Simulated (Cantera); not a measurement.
What does this Cantera script print?

```python
import numpy as np
import cantera as ct

gas_names = """
    NH3 H2O2
""".split()
cond_names = """
    Cr2O3(s) Cr2O3(L) CrN(s) Cr(cr) Cr(L)
""".split()


# ... load() reads the species with a 1 bar reference pressure and builds the phases ...
species = {s.name: s for s in load("nasa_gas.yaml", gas_names) + load("nasa_condensed.yaml", cond_names)}
# Each term lists the table entries of one substance; the one whose range holds T is used.
reactions = {
    '2 NH3(g) + 2 Cr2O3 = 3 H2O2(g) + 2 CrN + 2 Cr':
        [(-2, ['NH3']), (-2, ['Cr2O3(s)', 'Cr2O3(L)']), (3, ['H2O2']), (2, ['CrN(s)']), (2, ['Cr(cr)', 'Cr(L)'])],
}


def pick(names, T):
    return next(species[n] for n in names if species[n].thermo.min_temp <= T <= species[n].thermo.max_temp)


results = []
for label, terms in reactions.items():
    print(label)
    print("     T/K   dH/kJ  dS/(J/K)   dG/kJ   log10 K")
    for T in [1323, 1373, 1423, 1473, 1523, 1573, 1623, 1673, 1723, 1773]:
        used = [(nu, pick(names, T)) for nu, names in terms]
        dH = sum(nu * s.thermo.h(T) for nu, s in used) / 1e6
        dS = sum(nu * s.thermo.s(T) for nu, s in used) / 1e3
        dG = dH - T * dS / 1e3
        logK = -dG * 1e6 / (ct.gas_constant * T * np.log(10))
        results.append((label, T, dH, dS, dG, logK, [s.name for _, s in used]))
        print(f"{T:8g} {dH:8.1f} {dS:8.1f} {dG:8.1f} {logK:8.2f}")
```

Output:

```
2 NH3(g) + 2 Cr2O3 = 3 H2O2(g) + 2 CrN + 2 Cr
     T/K   dH/kJ  dS/(J/K)   dG/kJ   log10 K
    1323   1706.4    258.5   1364.4   -53.87
    1373   1706.5    258.5   1351.5   -51.42
    1423   1706.6    258.6   1338.6   -49.13
    1473   1706.9    258.8   1325.6   -47.01
    1523   1707.2    259.0   1312.7   -45.02
    1573   1707.6    259.3   1299.7   -43.16
    1623   1708.1    259.6   1286.8   -41.41
    1673   1708.7    260.0   1273.8   -39.77
    1723   1709.4    260.4   1260.8   -38.22
    1773   1710.2    260.9   1247.7   -36.76
```

Source: NASA polynomial tables (part measured, part estimated), evaluated in Cantera. Condensed species are held in their standard states even where they would react or evaporate.
